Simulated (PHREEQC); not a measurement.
NH3 is added in steps, without added water, to 1 kg of water holding 0.026 mol HF, 5.6e-05 mol NaF and 5.9e-06 mol H4SiO4, at 50 °C. Oxygen is held at 0.21 atm. CO2 is held at log p = -3.4 (atm). Only these solids could form: SiO2(a), Nahcolite, Natron.

Base run: PHREEQC, ion-association model, wateq4f.dat. Each further column changes one thing. The table gives H4SiO4 (mol/kgw).

```tsv
NH3 added (mol)	base	temperature from 50 to 30 °C	0.0014 mol/kgw NH4Cl added	NaF from 5.6e-05 to 8.4e-05 mol/kgw	no solid may form
0	4.78e-10	___	4.61e-10	4.73e-10	4.78e-10
0.0085	1.95e-10	___	1.93e-10	1.94e-10	1.95e-10
0.017	7.20e-10	___	7.14e-10	7.18e-10	7.20e-10
0.0255	4.96e-6	___	4.95e-6	4.96e-6	4.96e-6
0.034	5.66e-6	___	5.67e-6	5.66e-6	5.66e-6
0.0425	5.44e-6	5.25e-6	5.45e-6	5.44e-6	5.44e-6
0.051	5.24e-6	___	5.26e-6	5.24e-6	5.24e-6
```

Some entries are withheld; supply them.


- 0, temperature from 50 to 30 °C: 1.83e-11
- 0.0085, temperature from 50 to 30 °C: 8.98e-12
- 0.017, temperature from 50 to 30 °C: 3.21e-11
- 0.0255, temperature from 50 to 30 °C: 1.21e-6
- 0.034, temperature from 50 to 30 °C: 5.55e-6
- 0.051, temperature from 50 to 30 °C: 5.01e-6

At this temperature some constants are extrapolated from 25 °C, and those without enthalpy data are left unchanged. SiF6-2 is the database's only silicon fluoride. wateq4f.dat counts part of the HF as a dimer, H2F2, which phreeqc.dat doesn't know; its constant is uncertain. Solids allowed in the column '0.0014 mol/kgw NH4Cl added': SiO2(a), Halite, Nahcolite, Natron.
